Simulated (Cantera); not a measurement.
Input: 1 mol acetone, 0.011 mol O2, 1.1 mol H2, at 1148 K and 2400000 Pa.

Equilibrium computed with Cantera from the NASA thermochemical tables; the gas is ideal and each condensed phase is pure. Candidate condensed phases: C, C6H6, C7H8, C8H18, H2O; 110 gas species. The feed counts by its element totals alone. Rates play no part.

Base state: H2 0.572, CH4 0.187, CO 0.134, H2O 0.0886, CO2 0.0176, C2H6 3.37e-5 (mole fractions); condensed: C(graphite).

**Question.** What changes in the equilibrium state with this change: acetone replaced by C2H6?

**Answer.** 
```
species            before    after
----------------  -------  -------
H2                  0.572    0.707
CH4                 0.187    0.286
CO                  0.134  0.00377
CO2                0.0176  1.39e-5
H2O                0.0886  0.00308
C2H6              3.37e-5  6.36e-5
C2H4              8.33e-6  1.27e-5
C(graphite), mol     1.66     1.07
```
